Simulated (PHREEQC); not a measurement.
PHREEQC input (Pitzer model, pitzer.dat):

```
SOLUTION 1
  temp 75
  units mol/kgw
  pH 7 charge
  Br 0.019
  K 0.019
END
```

Output (species under 1e-10 mol/kgw left out):

```
Initial solution 1.

-----------------------------Solution composition------------------------------

	Elements           Molality       Moles

	Br                1.900e-02   1.900e-02
	K                 1.900e-02   1.900e-02

----------------------------Description of solution----------------------------

                                       pH  =   6.343      Charge balance
                                       pe  =   4.000
    Specific Conductance (µS/cm,  75°C)  = 6027
                        Density (g/cm³)  =   0.97641
                               Volume (L)  =   1.02647
                        Activity of water  =   0.999
                 Ionic strength (mol/kgw)  =   1.900e-02
                       Mass of water (kg)  =   1.000e+00
                 Total alkalinity (eq/kg)  =   1.894e-17
                       Temperature (°C)  =  75.00
                  Electrical balance (eq)  =  -3.575e-15
 Percent error, 100*(Cat-|An|)/(Cat+|An|)  =  -0.00
                               Iterations  =   7
                         Gamma iterations  =   3
                      Osmotic coefficient  =   0.95498
                         Density of water  =   0.97484
                                  Total H  = 1.110124e+02
                                  Total O  = 5.550622e+01

----------------------------Distribution of species----------------------------

                                                    MacInnes  MacInnes
                                MacInnes       Log       Log       Log    mole V
   Species          Molality    Activity  Molality  Activity     Gamma  cm³/mol

   OH-             5.242e-07   4.514e-07    -6.280    -6.345    -0.065     -4.25
   H+              5.242e-07   4.544e-07    -6.280    -6.343    -0.062      0.00
   H2O             5.551e+01   9.993e-01     1.744    -0.000     0.000     18.48
Br            1.900e-02
   Br-             1.900e-02   1.637e-02    -1.721    -1.786    -0.065     24.77
K             1.900e-02
   K+              1.900e-02   1.637e-02    -1.721    -1.786    -0.065     10.02

------------------------------Saturation indices-------------------------------

  Phase               SI** log IAP   log K(348 K,   1 atm)

  H2O(g)           -0.42     -0.00    0.42  H2O

**For a gas, SI = log10(fugacity). Fugacity = pressure * phi / 1 atm.
  For ideal gases, phi = 1.
```

Precipitation was switched off in this run. Complexes and solids missing from the database can't appear. At this temperature some constants are extrapolated from 25 °C, and those without enthalpy data are left unchanged. Rows of some solids may be left out of the saturation table. The pe isn't typed and stays at its default of 4, so the indices of metals, sulfur and redox gases mean little. Solids whose constants lack an enthalpy keep their 25 °C log K in the table.
